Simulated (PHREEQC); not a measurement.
PHREEQC input (ion-association model, phreeqc.dat):

```
SOLUTION 1
  temp 25
  units mol/kgw
  pH 7 charge
  S(6) 0.004
  Mn(2) 0.0028
  C(4) 1 CO2(g) -1
END
```

Output (species under 1e-08 mol/kgw left out):

```
Initial solution 1.

-----------------------------Solution composition------------------------------

	Elements           Molality       Moles

	C(4)              3.393e-03   3.393e-03  Equilibrium with CO2(g)
	Mn(2)             2.800e-03   2.800e-03
	S(6)              4.000e-03   4.000e-03

----------------------------Description of solution----------------------------

                                       pH  =   2.740      Charge balance
                                       pe  =   4.000
    Specific Conductance (µS/cm,  25°C)  = 1294
                        Density (g/cm³)  =   0.99759
                               Volume (L)  =   1.00311
                        Activity of water  =   1.000
                 Ionic strength (mol/kgw)  =   1.191e-02
                       Mass of water (kg)  =   1.000e+00
                 Total alkalinity (eq/kg)  =  -2.400e-03
                       Total CO2 (mol/kg)  =   3.393e-03
                       Temperature (°C)  =  25.00
                  Electrical balance (eq)  =   1.936e-14
 Percent error, 100*(Cat-|An|)/(Cat+|An|)  =   0.00
                               Iterations  =  13
                                  Total H  = 1.110148e+02
                                  Total O  = 5.552900e+01

----------------------------Distribution of species----------------------------

                                               Log       Log       Log    mole V
   Species          Molality    Activity  Molality  Activity     Gamma  cm³/mol

   H+              2.007e-03   1.822e-03    -2.697    -2.740    -0.042      0.00
   H2O             5.551e+01   9.998e-01     1.744    -0.000     0.000     18.07
C(4)          3.393e-03
   CO2             3.392e-03   3.401e-03    -2.470    -2.468     0.001     34.43
   HCO3-           9.244e-07   8.303e-07    -6.034    -6.081    -0.047     24.78
   (CO2)2          2.117e-07   2.123e-07    -6.674    -6.673     0.001     68.87
   MnHCO3+         1.230e-07   1.103e-07    -6.910    -6.957    -0.047     (0)
Mn(2)         2.800e-03
   Mn+2            2.273e-03   1.491e-03    -2.643    -2.827    -0.183    -19.74
   MnSO4           5.266e-04   5.280e-04    -3.279    -3.277     0.001     22.54
   MnHCO3+         1.230e-07   1.103e-07    -6.910    -6.957    -0.047     (0)
S(6)          4.000e-03
   SO4-2           3.079e-03   1.992e-03    -2.512    -2.701    -0.189     14.80
   MnSO4           5.266e-04   5.280e-04    -3.279    -3.277     0.001     22.54
   HSO4-           3.942e-04   3.527e-04    -3.404    -3.453    -0.048     40.35

------------------------------Saturation indices-------------------------------

  Phase               SI** log IAP   log K(298 K,   1 atm)

  CO2(g)           -1.00     -2.47   -1.47  CO2	 Pressure   0.1 atm, phi 0.999
  H2(g)           -13.53    -16.63   -3.10  H2
  H2O(g)           -1.50     -0.00    1.50  H2O
  Hausmannite     -39.59     21.44   61.03  Mn3O4
  Manganite       -15.95      9.39   25.34  MnOOH
  O2(g)           -56.23    -59.12   -2.89  O2
  Pyrochroite     -12.55      2.65   15.20  Mn(OH)2
  Pyrolusite      -25.25     16.13   41.38  MnO2:H2O
  Rhodochrosite    -5.37    -16.50  -11.13  MnCO3

**For a gas, SI = log10(fugacity). Fugacity = pressure * phi / 1 atm.
  For ideal gases, phi = 1.
```

Precipitation was switched off in this run. Species that the database lacks are ignored. Rows of some solids may be left out of the saturation table. The pe isn't typed and stays at its default of 4, so the indices of metals, sulfur and redox gases mean little.
